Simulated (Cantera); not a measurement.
Mixture: C2H4 : O2 : N2 = 1.5 : 2.31 : 12.2 (molar parts), equivalence ratio 1.9, at 4350 Torr, adiabatic and at constant volume. Ignition delay is the time to a rise of 400 K.

Detailed kinetics in Cantera: GRI-Mech 3.0 (53 species, 325 reactions). GRI-Mech 3.0 was tuned for natural gas; its chemistry of ethylene as a main component is partial and can be far from experiment. Where the delays flatten at high temperature, the 400 K rule measures the pace of heat release, not the induction time.

Question: Predict: delay at 1250 K; delay at 1450 K; delay at 1650 K; delay at 1850 K; delay at 2050 K; apparent activation energy between 1850 and 2050 K.

Answer: 
| Item | Value |
|---|---|
| delay at 1250 K | 0.269 ms |
| delay at 1450 K | 10.5 µs |
| delay at 1650 K | 3.56 µs |
| delay at 1850 K | 1.94 µs |
| delay at 2050 K | 1.24 µs |
| apparent activation energy between 1850 and 2050 K | 71 kJ/mol |
